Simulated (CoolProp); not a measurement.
Vapour-liquid equilibrium of R134a (1) + CF3OCH3 (HFE-143m) (2) at 1.41 MPa; x and y are mole fractions of (1).

Computed with CoolProp (multi-fluid Helmholtz-energy mixture model, Tillner-Roth 1994 and Akasaka 2012; pair parameters Bell 2016).

```tsv
x	bubble temperature (K)	y at the bubble point	dew temperature at overall composition x (K)	liquid density (mol/L)
0.05	332.1	0.057	332.2	9.648
0.125	331.4	0.141	331.5	9.726
0.2	330.7	0.222	330.9	9.804
0.275	330.1	0.301	330.3	9.882
0.35	329.6	0.378	329.8	9.961
0.425	329.0	0.453	329.2	10.04
0.5	328.5	0.527	328.7	10.12
0.575	328.0	0.600	328.2	10.20
0.65	327.6	0.672	327.7	10.28
0.725	327.2	0.743	327.3	10.37
0.8	326.8	0.814	326.9	10.45
0.875	326.4	0.884	326.5	10.53
0.95	326.1	0.954	326.1	10.62
```

No azeotrope shows between x = 0.05 and 0.95.

The pair parameters rest on a limited set of measurements; away from them the model extrapolates.
